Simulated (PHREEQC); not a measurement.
PHREEQC input (ion-association model, phreeqc.dat):

```
SOLUTION 1
  temp 20
  pressure 10
  units mmol/kgw
  pH 7 charge
  Cl 18.2
  Zn 9.1
  Na 0.42
  S(6) 32
END
```

Output (species under 1e-10 mol/kgw left out):

```
Initial solution 1.

-----------------------------Solution composition------------------------------

	Elements           Molality       Moles

	Cl                1.820e-02   1.820e-02
	Na                4.200e-04   4.200e-04
	S(6)              3.200e-02   3.200e-02
	Zn                9.100e-03   9.100e-03

----------------------------Description of solution----------------------------

                                       pH  =   1.420      Charge balance
                                       pe  =   4.000
    Specific Conductance (µS/cm,  20°C)  = 15278
                        Density (g/cm³)  =   1.00188
                               Volume (L)  =   1.00250
                        Activity of water  =   0.998
                 Ionic strength (mol/kgw)  =   7.564e-02
                       Mass of water (kg)  =   1.000e+00
                 Total alkalinity (eq/kg)  =  -6.358e-02
                       Temperature (°C)  =  20.00
                           Pressure (atm)  = 10.00
                  Electrical balance (eq)  =   3.600e-15
 Percent error, 100*(Cat-|An|)/(Cat+|An|)  =   0.00
                               Iterations  =   9
                                  Total H  = 1.110760e+02
                                  Total O  = 5.563422e+01

----------------------------Distribution of species----------------------------

                                               Log       Log       Log    mole V
   Species          Molality    Activity  Molality  Activity     Gamma  cm³/mol

   H+              4.535e-02   3.800e-02    -1.343    -1.420    -0.077      0.00
   H2O             5.551e+01   9.983e-01     1.744    -0.001     0.000     18.04
Cl            1.820e-02
   Cl-             1.810e-02   1.426e-02    -1.742    -1.846    -0.103     18.13
   ZnCl+           1.009e-04   7.972e-05    -3.996    -4.098    -0.102    -19.23
   ZnCl2           1.098e-06   1.118e-06    -5.959    -5.952     0.008    112.53
   ZnCl3-          2.291e-08   1.811e-08    -7.640    -7.742    -0.102     16.05
   ZnCl4-2         2.882e-10   1.192e-10    -9.540    -9.924    -0.383    145.42
Na            4.200e-04
   Na+             4.112e-04   3.301e-04    -3.386    -3.481    -0.095     -1.39
   NaSO4-          8.787e-06   7.084e-06    -5.056    -5.150    -0.094     15.96
S(6)          3.200e-02
   HSO4-           1.823e-02   1.456e-02    -1.739    -1.837    -0.098     40.10
   SO4-2           1.078e-02   4.427e-03    -1.967    -2.354    -0.386     14.63
   ZnSO4           2.506e-03   2.550e-03    -2.601    -2.593     0.008     22.58
   Zn(SO4)2-2      2.391e-04   9.736e-05    -3.621    -4.012    -0.390    -16.14
   NaSO4-          8.787e-06   7.084e-06    -5.056    -5.150    -0.094     15.96
Zn            9.100e-03
   Zn+2            6.253e-03   2.586e-03    -2.204    -2.587    -0.383    -24.35
   ZnSO4           2.506e-03   2.550e-03    -2.601    -2.593     0.008     22.58
   Zn(SO4)2-2      2.391e-04   9.736e-05    -3.621    -4.012    -0.390    -16.14
   ZnCl+           1.009e-04   7.972e-05    -3.996    -4.098    -0.102    -19.23
   ZnCl2           1.098e-06   1.118e-06    -5.959    -5.952     0.008    112.53
   ZnCl3-          2.291e-08   1.811e-08    -7.640    -7.742    -0.102     16.05
   ZnCl4-2         2.882e-10   1.192e-10    -9.540    -9.924    -0.383    145.42

------------------------------Saturation indices-------------------------------

  Phase               SI** log IAP   log K(293 K,  10 atm)

  H2(g)           -10.88    -13.97   -3.09  H2
  H2O(g)           -1.63     -0.00    1.63  H2O
  Halite           -6.89     -5.33    1.57  NaCl
  O2(g)           -63.23    -66.08   -2.86  O2
  Zn(OH)2(e)      -11.25      0.25   11.50  Zn(OH)2

**For a gas, SI = log10(fugacity). Fugacity = pressure * phi / 1 atm.
  For ideal gases, phi = 1.
```

No solid was allowed to form. Complexes and solids missing from the database can't appear. Rows of some solids may be left out of the saturation table. The pe isn't typed and stays at its default of 4, so the indices of metals, sulfur and redox gases mean little.
